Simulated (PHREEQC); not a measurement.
PHREEQC input (ion-association model, wateq4f.dat):

```
SOLUTION 1
  temp 25
  units mol/kgw
  pH 7 charge
  Br 0.096
  Ba 0.048
END
```

Output (species under 1e-12 mol/kgw left out):

```
Initial solution 1.

-----------------------------Solution composition------------------------------

	Elements           Molality       Moles

	Ba                4.800e-02   4.800e-02
	Br                9.600e-02   9.600e-02

----------------------------Description of solution----------------------------

                                       pH  =   6.967      Charge balance
                                       pe  =   4.000
                        Activity of water  =   0.998
                 Ionic strength (mol/kgw)  =   1.440e-01
                       Mass of water (kg)  =   1.000e+00
                 Total alkalinity (eq/kg)  =   7.278e-18
                       Temperature (°C)  =  25.00
                  Electrical balance (eq)  =  -3.773e-15
 Percent error, 100*(Cat-|An|)/(Cat+|An|)  =  -0.00
                               Iterations  =   4
                                  Total H  = 1.110124e+02
                                  Total O  = 5.550622e+01

----------------------------Distribution of species----------------------------

                                               Log       Log       Log    mole V
   Species          Molality    Activity  Molality  Activity     Gamma  cm³/mol

   H+              1.330e-07   1.078e-07    -6.876    -6.967    -0.091      0.00
   OH-             1.264e-07   9.265e-08    -6.898    -7.033    -0.135     (0)
   H2O             5.551e+01   9.976e-01     1.744    -0.001     0.000     18.07
Ba            4.800e-02
   Ba+2            4.800e-02   1.601e-02    -1.319    -1.796    -0.477     (0)
   BaOH+           6.606e-09   5.020e-09    -8.180    -8.299    -0.119     (0)
Br            9.600e-02
   Br-             9.600e-02   7.311e-02    -1.018    -1.136    -0.118     (0)

------------------------------Saturation indices-------------------------------

  Phase               SI** log IAP   log K(298 K,   1 atm)

  H2(g)           -21.93    -25.08   -3.15  H2
  H2O(g)           -1.51     -0.00    1.51  H2O
  O2(g)           -39.32    -42.21   -2.89  O2

**For a gas, SI = log10(fugacity). Fugacity = pressure * phi / 1 atm.
  For ideal gases, phi = 1.
```

This is a speciation only: nothing precipitates in the calculation. Complexes and solids missing from the database can't appear. Rows of some solids may be left out of the saturation table. The pe isn't typed and stays at its default of 4, so the indices of metals, sulfur and redox gases mean little.
